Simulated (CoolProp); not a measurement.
The fluid at 293.15 K and 1.75 MPa (liquid) is heated at constant pressure to 320 K. The same conditions are run with several fluids, on thermodynamics alone (safety and materials aside).

Model: reference Helmholtz-energy equation of state of each fluid (propylene: Lemmon 2013; R1234ze(Z): Akasaka 2019; R113: Marx 1992; C3F8 (R218): Lemmon 2006; fluoroethane (R161): Wu 2012), in CoolProp.

Task: Rank propylene, R1234ze(Z), R113, C3F8 (R218), fluoroethane (R161) by heat (kJ/kg), highest first.

Result: propylene (369), fluoroethane (R161) (63.2), R1234ze(Z) (34.7), C3F8 (R218) (32.5), R113 (24.8)

```
fluid                final phase  final density (kg/m³)
-------------------  -----------  ---------------------
propylene                    gas                   36.8
R1234ze(Z)                liquid                   1170
R113                      liquid                   1520
C3F8 (R218)               liquid                   1180
fluoroethane (R161)       liquid                    660
```
